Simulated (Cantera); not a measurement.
## Thermodynamics of hydrogen reduction and annealing atmospheres, feed SiO₂ + H₂ + N₂

Input: 1 mol SiO₂, 1700 mol H₂, 1.5 mol N₂.

Method: chemical equilibrium by Gibbs-energy minimisation in Cantera with the NASA 1993 tables (ideal gas, pure condensed phases). Candidate condensed phases: H₂O, Si, SiO₂, Si₂N₂O, Si₃N₄; 35 gas species. N₂ is the only nitrogen source here; it is nearly inert below about 1500 K, so the nitride shown seldom forms there in practice. Mutual solubility and eutectic melting of coexisting phases are not modelled. The tables hold silica as quartz up to 1696 K and as liquid above; real silica turns to tridymite and cristobalite and melts near 1996 K. Kinetics and transport are ignored.

Question: Map the stable condensed phases over T = 502, 552, 602, 652, 702, 752, 802, 852, 902 °C and P in Pa = 10, 42, 180, 750, 3200, 13000, 56000, 240000, 1000000.

Answer: 
```
T in °C \ P in Pa
              10      42     180     750    3200   13000   56000  240000 1000000
    902        A       A       B       B       B       B       B       B       B
    852        A       B       B       B       B       B       B       B       B
    802        B       B       B       B       B       B       B       B       B
    752        B       B       B       B       B       B       B       B       B
    702        B       B       B       B       B       B       B       B       B
    652        B       B       B       B       B       B       B       B       B
    602        B       B       B       B       B       B       B       B       B
    552        B       B       B       B       B       B       B       B       B
    502        B       B       B       B       B       B       B       B       B
```
A: SiO₂; B: SiO₂ + Si₂N₂O.
